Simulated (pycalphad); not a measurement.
All values are pycalphad results on the COST 507 light-alloy database (1999) (1 atm), not direct measurements. No gas phase is included, though pure Al would boil below 2777 °C. These are 1990s assessments: newer ones move some temperatures and phases.

Molar enthalpy of Si-87.1Al-7.5C (at.%) in equilibrium (SER reference):

```json
[
 {"T (°C)": "2777", "H (kJ/mol)": "105.99", "phases": "LIQUID"},
 {"T (°C)": "2627", "H (kJ/mol)": "101.32", "phases": "LIQUID"},
 {"T (°C)": "2477", "H (kJ/mol)": "96.66", "phases": "LIQUID"},
 {"T (°C)": "2327", "H (kJ/mol)": "91.99", "phases": "LIQUID"},
 {"T (°C)": "2177", "H (kJ/mol)": "87.33", "phases": "LIQUID"},
 {"T (°C)": "2102", "H (kJ/mol)": "85.00", "phases": "LIQUID"},
 {"T (°C)": "2027", "H (kJ/mol)": "82.68", "phases": "LIQUID"},
 {"T (°C)": "1877", "H (kJ/mol)": "69.97", "phases": "LIQUID + AL4C3"},
 {"T (°C)": "1727", "H (kJ/mol)": "58.28", "phases": "LIQUID + AL4C3"},
 {"T (°C)": "1577", "H (kJ/mol)": "51.13", "phases": "LIQUID + AL4C3"},
 {"T (°C)": "1427", "H (kJ/mol)": "45.74", "phases": "LIQUID + AL4C3"},
 {"T (°C)": "1277", "H (kJ/mol)": "40.95", "phases": "LIQUID + AL4C3"},
 {"T (°C)": "1127", "H (kJ/mol)": "36.32", "phases": "LIQUID + AL4C3"},
 {"T (°C)": "977", "H (kJ/mol)": "31.22", "phases": "LIQUID + AL8SIC7"},
 {"T (°C)": "827", "H (kJ/mol)": "26.63", "phases": "LIQUID + AL8SIC7"},
 {"T (°C)": "677", "H (kJ/mol)": "22.07", "phases": "LIQUID + AL8SIC7"},
 {"T (°C)": "527", "H (kJ/mol)": "7.91", "phases": "FCC_A1 + AL4SIC4 + DIAMOND_A4"},
 {"T (°C)": "452", "H (kJ/mol)": "5.55", "phases": "FCC_A1 + AL4SIC4 + DIAMOND_A4"},
 {"T (°C)": "377", "H (kJ/mol)": "3.19", "phases": "FCC_A1 + AL8SIC7 + DIAMOND_A4"},
 {"T (°C)": "227", "H (kJ/mol)": "-0.88", "phases": "FCC_A1 + AL8SIC7 + DIAMOND_A4"}
]
```

Cooling from 2027 °C to 527 °C, across the freezing range, releases 74.8 kJ/mol, or 2880 J/g. The slope is 31 J/(mol K) in the liquid and 31 J/(mol K) just below the solidus, where it includes any heat of precipitation. Liquidus 1960 °C, solidus 577 °C. Changes were sought between steps of 75 K, so a narrower field can be missed.

Database names, with the compositions (at.%) that they take in these runs: AL4C3: Al 57 C 43; AL8SIC7: Al 50 C 44 Si 6; AL4SIC4: Al 44 C 44 Si 11. FCC_A1 is fcc; DIAMOND_A4 is diamond (Si).
